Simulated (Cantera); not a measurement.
Predominance diagram of Ca at 502 °C against the partial pressures of O2 and H2O (log10, bar). Cantera with NASA thermochemical tables; ideal gases at 1 bar, condensed phases pure. Candidates: Ca(s), CaO(s), Ca(OH)2(s). Only these pure phases compete in this equilibrium. 

```
log p(H2O) \ log p(O2)
        columns: -23, -21.7, -20.3, -19, -17.7, -16.3, -15, -13.7, -12.3, -11, -9.7, -8.3, -7, -5.7, -4.3, -3, -1.7, -0.3, 1
      0  A A A A A A A A A A A A A A A A A A A
   -1.7  B B B B B B B B B B B B B B B B B B B
   -3.4  B B B B B B B B B B B B B B B B B B B
   -5.1  B B B B B B B B B B B B B B B B B B B
   -6.9  B B B B B B B B B B B B B B B B B B B
   -8.6  B B B B B B B B B B B B B B B B B B B
  -10.3  B B B B B B B B B B B B B B B B B B B
    -12  B B B B B B B B B B B B B B B B B B B
  -13.7  B B B B B B B B B B B B B B B B B B B
  -15.4  B B B B B B B B B B B B B B B B B B B
  -17.1  B B B B B B B B B B B B B B B B B B B
  -18.9  B B B B B B B B B B B B B B B B B B B
  -20.6  B B B B B B B B B B B B B B B B B B B
  -22.3  B B B B B B B B B B B B B B B B B B B
    -24  B B B B B B B B B B B B B B B B B B B
```

A: Ca(OH)2(s); B: CaO(s).
